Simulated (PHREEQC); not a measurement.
Part of a PHREEQC output (ion-association model, phreeqc.dat) (species under 1e-09 mol/kgw left out):

```
Initial solution 1.

-----------------------------Solution composition------------------------------

	Elements           Molality       Moles

	Cl                7.300e-03   7.300e-03
	K                 1.200e+00   1.200e+00
	Na                1.700e-04   1.700e-04
	Si                8.500e-05   8.500e-05
	Tma               7.300e-03   7.300e-03

----------------------------Description of solution----------------------------

                                       pH  =  12.224      Charge balance
                                       pe  =   4.000
    Specific Conductance (µS/cm,  90°C)  = 525712
                        Density (g/cm³)  =   1.02022
                               Volume (L)  =   1.04698
                        Activity of water  =   0.959
                 Ionic strength (mol/kgw)  =   1.208e+00
                       Mass of water (kg)  =   1.000e+00
                 Total alkalinity (eq/kg)  =   1.200e+00
                       Temperature (°C)  =  90.00
                  Electrical balance (eq)  =   2.136e-15
 Percent error, 100*(Cat-|An|)/(Cat+|An|)  =   0.00
                               Iterations  =  11
                                  Total H  = 1.122126e+02
                                  Total O  = 5.670701e+01

----------------------------Distribution of species----------------------------

                                               Log       Log       Log    mole V
   Species          Molality    Activity  Molality  Activity     Gamma  cm³/mol

   OH-             1.200e+00   6.319e-01     0.079    -0.199    -0.279     -1.97
   H2O             5.551e+01   9.589e-01     1.744    -0.018     0.000     18.66
Cl            7.300e-03
   Cl-             7.300e-03   4.084e-03    -2.137    -2.389    -0.252     18.53
K             1.200e+00
   K+              1.200e+00   6.588e-01     0.079    -0.181    -0.260     11.05
Na            1.700e-04
   Na+             1.700e-04   1.188e-04    -3.770    -3.925    -0.156      1.19
O(0)          4.390e-04
   O2              2.195e-04   2.899e-04    -3.659    -3.538     0.121     33.54
Si            8.500e-05
   H2SiO4-2        7.558e-05   1.063e-05    -4.122    -4.974    -0.852     (0)
   H3SiO4-         9.419e-06   5.204e-06    -5.026    -5.284    -0.258     28.83
   H4SiO4          3.420e-09   4.517e-09    -8.466    -8.345     0.121     49.08
Tma           7.300e-03
   Tma+            7.300e-03   4.033e-03    -2.137    -2.394    -0.258     (0)

------------------------------Saturation indices-------------------------------

  Phase               SI** log IAP   log K(363 K,   1 atm)

  Chalcedony       -5.38     -8.31   -2.93  SiO2
  H2(g)           -32.71    -35.83   -3.12  H2
  H2O(g)           -0.18     -0.02    0.16  H2O
  Halite           -7.93     -6.31    1.61  NaCl
  O2(g)            -0.42     -3.54   -3.11  O2
  Quartz           -5.11     -8.31   -3.19  SiO2
  SiO2(a)          -6.04     -8.31   -2.27  SiO2
  Sylvite          -3.74     -2.57    1.17  KCl

**For a gas, SI = log10(fugacity). Fugacity = pressure * phi / 1 atm.
  For ideal gases, phi = 1.
```

Problem. What share of the Si does its main species hold, and what mean charge does dissolved Si carry?

Solution. H2SiO4-2 holds 89 % of the Si; over all its species the charge per Si is -1.89.

No solid was allowed to form. Caution: at this ionic strength the ion-association model is outside its range; a Pitzer model would be the better tool where its parameters exist. (CH3)4N+ isn't in the database: it is added as a free cation with an ion size of 4 Å. At this temperature some constants are extrapolated from 25 °C, and those without enthalpy data are left unchanged. Rows of some solids may be left out of the saturation table. The pe isn't typed and stays at its default of 4, so the indices of metals, sulfur and redox gases mean little. Solids whose constants lack an enthalpy keep their 25 °C log K in the table.
